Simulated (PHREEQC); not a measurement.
A solution holds 0.026 mol ZnCl2 and 0.0017 mol KCl per kg of water, at 20 °C. Closed to the air; pH follows from the charge balance.

Computed with PHREEQC (ion-association model, phreeqc.dat).

Problem. Give the saturation index SI = log(IAP/K) of Zn(OH)2(e) (Zn(OH)2), Sylvite (KCl), before anything precipitates. Which could form?

Solution. Zn(OH)2(e) -2.78; Sylvite -5.13. All of them are undersaturated. (pH 5.36.)
